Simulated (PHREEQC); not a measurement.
Solution A (0.13 mol/kgw H2SO4, 0.0016 mol/kgw Li2SO4 and 0.00013 mol/kgw MnSO4) is mixed with solution B (21 mmol/kgw CdBr2 and 11 mmol/kgw Ba(NO3)2) at 25 °C; shares are by mass of water, 1 kg in all. No oxygen is let in. The system is closed to CO2. The run lets Barite, Pyrochroite, Cd(OH)2 precipitate or redissolve, and no other solid.

All values are PHREEQC results (ion-association model, phreeqc.dat), not measurements.

```
share of solution B    pH  Barite (mol)  S in solution (mol/kgw)  Ba+2 (mol/kgw)
-------------------  ----  ------------  -----------------------  --------------
0                    0.92             0                    0.132               0
0.1                  0.95           ___                    0.117             ___
0.2                  0.99           ___                    0.103         7.34e-8
0.3                  1.04           ___                      ___         7.62e-8
0.4                  1.09       0.00440                      ___         7.99e-8
0.5                  1.15       0.00550                      ___         8.54e-8
0.6                  1.23       0.00660                   0.0461         9.42e-8
0.7                  1.32       0.00770                   0.0318         1.11e-7
0.8                  1.45       0.00880                   0.0175         1.54e-7
0.9                  1.68       0.00990                  0.00327         5.64e-7
1                    6.26             0                        0          0.0110
```

Problem. Some entries are withheld; supply them.

Solution. 
- 0.1, Barite (mol): 0.00110
- 0.1, Ba+2 (mol/kgw): 7.11e-8
- 0.2, Barite (mol): 0.00220
- 0.3, Barite (mol): 0.00330
- 0.3, S in solution (mol/kgw): 0.0889
- 0.4, S in solution (mol/kgw): 0.0746
- 0.5, S in solution (mol/kgw): 0.0604

Complexes and solids missing from the database can't appear.
